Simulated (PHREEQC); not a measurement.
1.2 mol of Quartz (SiO2) reacts with 1 kg of water at 25 °C by the database's rate law, with 13 m² per mol, salt factor 1. Oxygen is held at 0.21 atm. CO2 is held at log p = -0.5 (atm). No other solid was allowed to form.

Base run: PHREEQC, ion-association model, phreeqc.dat. Each further column changes one thing. The table gives dissolved Si (mol/kgw).

| time (s) | base | surface area ten times larger | temperature from 25 to 40 °C |
|---|---|---|---|
| 6250000 | 1.96e-6 | [?] | 1.09e-5 |
| 1.88e7 | 5.77e-6 | 4.54e-5 | 3.07e-5 |
| 3.12e7 | 9.45e-6 | [?] | 4.80e-5 |
| 4.38e7 | 1.30e-5 | 7.68e-5 | 6.31e-5 |
| 5.62e7 | 1.64e-5 | 8.56e-5 | 7.64e-5 |
| 6.25e7 | 1.80e-5 | 8.88e-5 | 8.24e-5 |
| 7.50e7 | 2.13e-5 | 9.38e-5 | 9.32e-5 |
| 8.75e7 | 2.43e-5 | [?] | 0.000103 |
| 1.00e8 | 2.73e-5 | 9.95e-5 | 0.000111 |

Task: Complete the blanks.

Result: 
- 6250000, surface area ten times larger: 1.81e-5
- 3.12e7, surface area ten times larger: 6.40e-5
- 8.75e7, surface area ten times larger: 9.72e-5

 At this temperature some constants are extrapolated from 25 °C, and those without enthalpy data are left unchanged.
